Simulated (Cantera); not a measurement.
A Cantera script and what it prints.

```python
import numpy as np
import cantera as ct

gas_names = """
    O2 H2O
""".split()
cond_names = """
    Fe(c) FeO(s) Fe(OH)2(s) Fe(OH)3(s) Fe2O3(s) Fe3O4(s)
""".split()


# ... load() reads the species with a 1 bar reference pressure and builds the phases ...
species = {s.name: s for s in load("nasa_gas.yaml", gas_names) + load("nasa_condensed.yaml", cond_names)}
T = 1425
g = {n: (s.thermo.h(T) - T * s.thermo.s(T)) / (ct.gas_constant * T * np.log(10)) for n, s in species.items()}
valid = cond_names  # the entries whose range holds T


def stable(la, lb):
    # potentials (over RT ln 10) of the two non-metals from log10 p(O2) and log10 p(H2O) in bar
    mu = {}
    mu["O"] = (g["O2"] + la) / 2
    mu["H"] = (g["H2O"] + lb - 1 * mu["O"]) / 2
    cost = {}
    for n in valid:
        c = species[n].composition
        cost[n] = (g[n] - sum(c.get(e, 0) * m for e, m in mu.items())) / c["Fe"]
    return min(cost, key=cost.get)


results = []
for lb in [0, -0.9, -1.9, -2.8, -3.7, -4.6, -5.6, -6.5, -7.4, -8.4, -9.3, -10.2, -11.1, -12.1, -13]:
    row = [stable(la, lb) for la in [-29, -27.5, -25.9, -24.4, -22.9, -21.4, -19.8, -18.3, -16.8, -15.3, -13.7, -12.2, -10.7, -9.2, -7.6, -6.1, -4.6, -3.1, -1.5, 0]]
    results.append(row)
    print(f"{lb:6.1f}  " + " ".join(f"{valid.index(n):x}" for n in row))
print("key: " + ", ".join(f"{i:x} {n}" for i, n in enumerate(valid)))
```

Output:

```
   0.0  0 0 0 0 0 0 0 0 0 0 0 1 1 1 5 5 5 4 4 4
  -0.9  0 0 0 0 0 0 0 0 0 0 0 1 1 1 5 5 5 4 4 4
  -1.9  0 0 0 0 0 0 0 0 0 0 0 1 1 1 5 5 5 4 4 4
  -2.8  0 0 0 0 0 0 0 0 0 0 0 1 1 1 5 5 5 4 4 4
  -3.7  0 0 0 0 0 0 0 0 0 0 0 1 1 1 5 5 5 4 4 4
  -4.6  0 0 0 0 0 0 0 0 0 0 0 1 1 1 5 5 5 4 4 4
  -5.6  0 0 0 0 0 0 0 0 0 0 0 1 1 1 5 5 5 4 4 4
  -6.5  0 0 0 0 0 0 0 0 0 0 0 1 1 1 5 5 5 4 4 4
  -7.4  0 0 0 0 0 0 0 0 0 0 0 1 1 1 5 5 5 4 4 4
  -8.4  0 0 0 0 0 0 0 0 0 0 0 1 1 1 5 5 5 4 4 4
  -9.3  0 0 0 0 0 0 0 0 0 0 0 1 1 1 5 5 5 4 4 4
 -10.2  0 0 0 0 0 0 0 0 0 0 0 1 1 1 5 5 5 4 4 4
 -11.1  0 0 0 0 0 0 0 0 0 0 0 1 1 1 5 5 5 4 4 4
 -12.1  0 0 0 0 0 0 0 0 0 0 0 1 1 1 5 5 5 4 4 4
 -13.0  0 0 0 0 0 0 0 0 0 0 0 1 1 1 5 5 5 4 4 4
key: 0 Fe(c), 1 FeO(s), 2 Fe(OH)2(s), 3 Fe(OH)3(s), 4 Fe2O3(s), 5 Fe3O4(s)
```

Standard-state values (1 bar) from the NASA 1993 polynomials, evaluated with Cantera. FeO: taken at fixed stoichiometry. Part of the grid cannot be reached: there another gas would pass 10 bar, or a non-metal would condense.
